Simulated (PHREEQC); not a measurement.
## Hard or scaling water: speciation

Consider water at 25 °C with 0.035 mol/kgw SrCl2, 0.0084 mol/kgw Na2SO4 and 0.14 mol/kgw NaCl. Closed to the air; pH follows from the charge balance.

Computed with PHREEQC (ion-association model, wateq4f.dat).

Each row changes one thing in this solution. No solid was allowed to form.

```json
[
 {"case": "as made", "pH": "6.99", "ionic strength (mol/kgw)": "0.259", "SO4-2 (mol/kgw)": "0.00498", "NaSO4- (mol/kgw)": "0.00103", "HSO4- (mol/kgw)": "1.85e-8", "SI of Halite (NaCl)": "-3.36", "SI of Mirabilite (Na2SO4:10H2O)": "-3.68"},
 {"case": "temperature from 25 to 40 °C", "pH": "6.78", "ionic strength (mol/kgw)": "0.258", "SO4-2 (mol/kgw)": "0.00479", "NaSO4- (mol/kgw)": "0.00105", "HSO4- (mol/kgw)": "4.03e-8", "SI of Halite (NaCl)": "-3.40", "SI of Mirabilite (Na2SO4:10H2O)": "-4.39"},
 {"case": "0.002 mol/kgw CO2 added", "pH": "4.49", "ionic strength (mol/kgw)": "0.259", "SO4-2 (mol/kgw)": "0.00498", "NaSO4- (mol/kgw)": "0.00103", "HSO4- (mol/kgw)": "5.81e-6", "SI of Halite (NaCl)": "-3.36", "SI of Mirabilite (Na2SO4:10H2O)": "-3.68"},
 {"case": "Na2SO4 replaced by Fe2(SO4)3 at the same molality", "pH": "2.60", "ionic strength (mol/kgw)": "0.286", "SO4-2 (mol/kgw)": "0.0102", "NaSO4- (mol/kgw)": "0.00180", "HSO4- (mol/kgw)": "0.000894", "SI of Halite (NaCl)": "-3.43", "SI of Mirabilite (Na2SO4:10H2O)": "-3.50"},
 {"case": "NaCl replaced by NaNO3 at the same molality", "pH": "6.99", "ionic strength (mol/kgw)": "0.259", "SO4-2 (mol/kgw)": "0.00498", "NaSO4- (mol/kgw)": "0.00103", "HSO4- (mol/kgw)": "1.85e-8", "SI of Halite (NaCl)": "-3.84", "SI of Mirabilite (Na2SO4:10H2O)": "-3.68"},
 {"case": "SrCl2 left out", "pH": "7.02", "ionic strength (mol/kgw)": "0.162", "SO4-2 (mol/kgw)": "0.00675", "NaSO4- (mol/kgw)": "0.00165", "HSO4- (mol/kgw)": "2.65e-8", "SI of Halite (NaCl)": "-3.51", "SI of Mirabilite (Na2SO4:10H2O)": "-3.44"},
 {"case": "NaCl left out", "pH": "7.00", "ionic strength (mol/kgw)": "0.115", "SO4-2 (mol/kgw)": "0.00459", "NaSO4- (mol/kgw)": "0.000135", "HSO4- (mol/kgw)": "2.06e-8", "SI of Halite (NaCl)": "-4.75", "SI of Mirabilite (Na2SO4:10H2O)": "-5.46"},
 {"case": "NaCl from 0.14 to 0.014 mol/kgw", "pH": "7.00", "ionic strength (mol/kgw)": "0.130", "SO4-2 (mol/kgw)": "0.00468", "NaSO4- (mol/kgw)": "0.000243", "HSO4- (mol/kgw)": "2.04e-8", "SI of Halite (NaCl)": "-4.42", "SI of Mirabilite (Na2SO4:10H2O)": "-4.95"}
]
```

Some of these states are supersaturated (in Celestite, Jarosite-Na, for instance). At this temperature some constants are extrapolated from 25 °C, and those without enthalpy data are left unchanged.
